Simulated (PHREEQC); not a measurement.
Dissolve 0.0016 mol AlCl3 per kg of water at 25 °C. Closed to the air; pH follows from the charge balance.

Computed with PHREEQC (ion-association model, phreeqc.dat).

Task: Give the saturation index SI = log(IAP/K) of Gibbsite (Al(OH)3), Al(OH)3(a) (Al(OH)3), before anything precipitates. Which could form?

Result: Gibbsite +0.71; Al(OH)3(a) -1.98. Supersaturated: Gibbsite. (pH 4.00.)
